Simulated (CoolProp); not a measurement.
A simple Rankine cycle with R1234yf: condensing at 299.15 K, boiler at 2.76 MPa, turbine inlet 362.6 K, turbine efficiency 0.9, pump efficiency 0.8, no recuperator. Each further row changes one setting.

Computed with CoolProp (reference Helmholtz-energy equation of state, Lemmon 2022).

```json
[
 {"case": "as stated", "thermal efficiency (%)": "11.0", "net work (kJ/kg)": "19.0", "heat in (kJ/kg)": "172", "turbine exit temperature (K)": "307.3", "volume ratio over the turbine": "4.98"},
 {"case": "turbine inlet 382.6 K", "thermal efficiency (%)": "11.4", "net work (kJ/kg)": "23.2", "heat in (kJ/kg)": "204", "turbine exit temperature (K)": "334.1", "volume ratio over the turbine": "4.41"},
 {"case": "condensing temperature 291.15 K", "thermal efficiency (%)": "12.4", "net work (kJ/kg)": "22.8", "heat in (kJ/kg)": "183", "turbine exit temperature (K)": "300.5", "volume ratio over the turbine": "6.31"},
 {"case": "boiler pressure 1.93 MPa", "thermal efficiency (%)": "9.0", "net work (kJ/kg)": "17.3", "heat in (kJ/kg)": "192", "turbine exit temperature (K)": "328.5", "volume ratio over the turbine": "2.95"},
 {"case": "turbine efficiency 0.8", "thermal efficiency (%)": "9.7", "net work (kJ/kg)": "16.6", "heat in (kJ/kg)": "172", "turbine exit temperature (K)": "309.6", "volume ratio over the turbine": "5.04"}
]
```
